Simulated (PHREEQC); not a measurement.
PHREEQC input (ion-association model, phreeqc.dat):

```
SOLUTION 1
  temp 50
  units mol/kgw
  pH 7 charge
  Cl 0.300177
  Al 5.9e-05
  Mg 0.15
END
```

Output (species under 1e-08 mol/kgw left out):

```
Initial solution 1.

-----------------------------Solution composition------------------------------

	Elements           Molality       Moles

	Al                5.900e-05   5.900e-05
	Cl                3.002e-01   3.002e-01
	Mg                1.500e-01   1.500e-01

----------------------------Description of solution----------------------------

                                       pH  =   4.529      Charge balance
                                       pe  =   4.000
    Specific Conductance (µS/cm,  50°C)  = 39584
                        Density (g/cm³)  =   0.99969
                               Volume (L)  =   1.01461
                        Activity of water  =   0.992
                 Ionic strength (mol/kgw)  =   4.503e-01
                       Mass of water (kg)  =   1.000e+00
                 Total alkalinity (eq/kg)  =   6.845e-15
                       Temperature (°C)  =  50.00
                  Electrical balance (eq)  =   1.437e-14
 Percent error, 100*(Cat-|An|)/(Cat+|An|)  =   0.00
                               Iterations  =   9
                                  Total H  = 1.110125e+02
                                  Total O  = 5.550626e+01

----------------------------Distribution of species----------------------------

                                               Log       Log       Log    mole V
   Species          Molality    Activity  Molality  Activity     Gamma  cm³/mol

   H+              3.896e-05   2.961e-05    -4.409    -4.529    -0.119      0.00
   H2O             5.551e+01   9.923e-01     1.744    -0.003     0.000     18.23
Al            5.900e-05
   Al+3            3.061e-05   2.588e-06    -4.514    -5.587    -1.073    -41.82
   AlOH+2          1.808e-05   4.042e-06    -4.743    -5.393    -0.651    -27.47
   Al(OH)2+        1.014e-05   6.971e-06    -4.994    -5.157    -0.163     (0)
   Al(OH)3         1.461e-07   1.621e-07    -6.835    -6.790     0.045     (0)
   Al(OH)4-        2.548e-08   1.687e-08    -7.594    -7.773    -0.179     (0)
Cl            3.002e-01
   Cl-             3.002e-01   1.936e-01    -0.523    -0.713    -0.190     18.94
Mg            1.500e-01
   Mg+2            1.500e-01   4.189e-02    -0.824    -1.378    -0.554    -21.30
   MgOH+           5.732e-08   4.092e-08    -7.242    -7.388    -0.146     (0)

------------------------------Saturation indices-------------------------------

  Phase               SI** log IAP   log K(323 K,   1 atm)

  Al(OH)3(a)       -1.31      7.99    9.30  Al(OH)3
  Gibbsite          1.17      7.99    6.82  Al(OH)3
  H2(g)           -17.17    -20.31   -3.14  H2
  H2O(g)           -0.92     -0.00    0.92  H2O
  O2(g)           -41.30    -44.33   -3.03  O2

**For a gas, SI = log10(fugacity). Fugacity = pressure * phi / 1 atm.
  For ideal gases, phi = 1.
```

Precipitation was switched off in this run. The solution is supersaturated, for example in Gibbsite (slow to form), so a real one may precipitate; this is no full list. Species that the database lacks are ignored. Away from 25 °C the constants follow the database's enthalpies or fits; those with neither stay at their 25 °C values. Rows of some solids may be left out of the saturation table. The pe isn't typed and stays at its default of 4, so the indices of metals, sulfur and redox gases mean little. Solids whose constants lack an enthalpy keep their 25 °C log K in the table.
